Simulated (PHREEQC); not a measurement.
Part of a PHREEQC output (ion-association model, phreeqc.dat) (species under 1e-09 mol/kgw left out):

```
Initial solution 1.

-----------------------------Solution composition------------------------------

	Elements           Molality       Moles

	Cl                1.400e-02   1.400e-02
	Cu(2)             4.500e-01   4.500e-01
	N(5)              1.200e-01   1.200e-01
	Na                1.400e-02   1.400e-02
	S(6)              4.500e-01   4.500e-01

----------------------------Description of solution----------------------------

                                       pH  =   1.510      Charge balance
                                       pe  =   4.000
    Specific Conductance (µS/cm,  15°C)  = 31728
                        Density (g/cm³)  =   1.07537
                               Volume (L)  =   1.00450
                        Activity of water  =   0.985
                 Ionic strength (mol/kgw)  =   9.541e-01
                       Mass of water (kg)  =   1.000e+00
                 Total alkalinity (eq/kg)  =  -1.200e-01
                       Temperature (°C)  =  15.00
                           Pressure (atm)  = 50.00
                  Electrical balance (eq)  =  -5.075e-12
 Percent error, 100*(Cat-|An|)/(Cat+|An|)  =  -0.00
                               Iterations  =   8
                                  Total H  = 1.111324e+02
                                  Total O  = 5.766622e+01

----------------------------Distribution of species----------------------------

                                               Log       Log       Log    mole V
   Species          Molality    Activity  Molality  Activity     Gamma  cm³/mol

   H+              4.129e-02   3.088e-02    -1.384    -1.510    -0.126      0.00
   H2O             5.551e+01   9.850e-01     1.744    -0.007     0.000     17.99
Cl            1.400e-02
   Cl-             1.292e-02   7.960e-03    -1.889    -2.099    -0.210     18.53
   CuCl+           1.080e-03   6.586e-04    -2.967    -3.181    -0.215      5.09
   CuCl2           2.047e-06   2.549e-06    -5.689    -5.594     0.095     17.53
Cu(2)         4.500e-01
   Cu+2            2.447e-01   5.223e-02    -0.611    -1.282    -0.671    -24.75
   CuSO4           2.042e-01   2.544e-01    -0.690    -0.594     0.095     11.64
   CuCl+           1.080e-03   6.586e-04    -2.967    -3.181    -0.215      5.09
   CuCl2           2.047e-06   2.549e-06    -5.689    -5.594     0.095     17.53
   CuOH+           2.694e-08   1.643e-08    -7.570    -7.784    -0.215     (0)
N(5)          1.200e-01
   NO3-            1.200e-01   6.753e-02    -0.921    -1.171    -0.250     29.33
Na            1.400e-02
   Na+             1.231e-02   9.040e-03    -1.910    -2.044    -0.134     -0.67
   NaSO4-          1.690e-03   1.118e-03    -2.772    -2.952    -0.179     22.31
S(6)          4.500e-01
   CuSO4           2.042e-01   2.544e-01    -0.690    -0.594     0.095     11.64
   SO4-2           1.654e-01   2.674e-02    -0.782    -1.573    -0.791     15.82
   HSO4-           7.871e-02   6.194e-02    -1.104    -1.208    -0.104     40.12
   NaSO4-          1.690e-03   1.118e-03    -2.772    -2.952    -0.179     22.31

------------------------------Saturation indices-------------------------------

  Phase               SI** log IAP   log K(288 K,  50 atm)

  H2(g)           -11.05    -14.15   -3.10  H2
  H2O(g)           -1.76     -0.01    1.75  H2O
  Halite           -5.71     -4.14    1.57  NaCl
  O2(g)           -64.64    -67.47   -2.84  O2

**For a gas, SI = log10(fugacity). Fugacity = pressure * phi / 1 atm.
  For ideal gases, phi = 1.
```

Problem. What share of the Na does its main species hold, and what mean charge does dissolved Na carry?

Solution. Na+ holds 88 % of the Na; over all its species the charge per Na is 0.76.

No solid was allowed to form. Ionic strength above about 0.7 mol/kgw puts this run outside the model's range. Under pressure, the constants of complexes without a molar volume in the database are unreliable. Rows of some solids may be left out of the saturation table. The pe isn't typed and stays at its default of 4, so the indices of metals, sulfur and redox gases mean little. Solids whose constants lack an enthalpy keep their 25 °C log K in the table. Solids without a molar volume get a wrong pressure term in the table.
